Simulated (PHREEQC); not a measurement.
0.01 mol of Pyrite (FeS2) reacts with 1 kg of water at 25 °C by the database's rate law, with log area 0.6 (m² per mol), exponents 0.67, 0.5 (O2) and -0.11 (H+). Oxygen is held at 0.21 atm. CO2 from the air is kept out. The run lets Fe(OH)3(a) precipitate or redissolve, and no other solid.

Model: ion-association model, phreeqc.dat, run in PHREEQC.

```tsv
time (s)	pH	dissolved Fe (mol/kgw)	dissolved S (mol/kgw)	Fe(OH)3(a) (mol)
100	6.98	2.46e-9	4.92e-9	0
158	6.97	3.88e-9	7.77e-9	0
251	6.95	6.16e-9	1.23e-8	0
398	6.92	9.72e-9	1.94e-8	0
631	6.88	1.53e-8	3.06e-8	0
1000	6.82	2.40e-8	4.81e-8	0
1580	6.74	3.74e-8	7.49e-8	0
2510	6.62	?	1.17e-7	0
3980	6.47	7.73e-8	1.80e-7	1.29e-8
6310	6.31	1.04e-7	?	3.52e-8
10000	6.13	1.45e-7	4.26e-7	6.79e-8
15800	5.95	2.08e-7	6.49e-7	?
25100	5.77	3.06e-7	9.90e-7	1.89e-7
39800	5.59	4.54e-7	1.51e-6	2.99e-7
63100	5.41	6.81e-7	2.29e-6	4.65e-7
100000	5.23	1.03e-6	3.48e-6	7.13e-7
```

Task: What belongs in the gaps?

Result: 
- 2510, dissolved Fe (mol/kgw): 5.84e-8
- 6310, dissolved S (mol/kgw): 2.78e-7
- 15800, Fe(OH)3(a) (mol): 1.16e-7
